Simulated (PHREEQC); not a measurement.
0.064 g of hydrous ferric oxide (600 m²/g; 0.2 weak and 0.005 strong sites per Fe, Dzombak-Morel constants, diffuse double layer) in 1 kg of water with 0.01 mol/kgw of an inert sodium salt and 3e-05 mol SrCl2, at 25 °C; the pH is set by adding NaOH or the inert anion's acid. Oxygen is held at 0.21 atm. No CO2 enters from the air. Nothing may precipitate in this run.

Base run: PHREEQC, ion-association model, wateq4f.dat. Each further column changes one thing. The table gives surface charge σ (C/m²).

```
pH    base  background salt from 0.01 to 0.001 mol/kgw  oxide from 0.064 to 0.32 g/kgw  0.0004 mol/kgw CdCl2 added
--  ------  ------------------------------------------  ------------------------------  --------------------------
4    0.216                                       0.121                           0.217                       0.222
5    0.114                                       0.052                           0.114                       0.118
6    0.050                                       0.019                           0.050                       0.054
7    0.017                                       0.006                           0.017                       0.025
8    0.002                                       0.001                           0.002                       0.022
9   -0.011                                      -0.004                          -0.011                       0.021
10  -0.027                                      -0.010                          -0.036                       0.018
11  -0.065                                      -0.034                          -0.090                       0.006
12  -0.151                                      -0.133                          -0.211                      -0.012
```

 In at least one series the solution becomes supersaturated in solids that the run did not let form, among them Cd(OH)2.
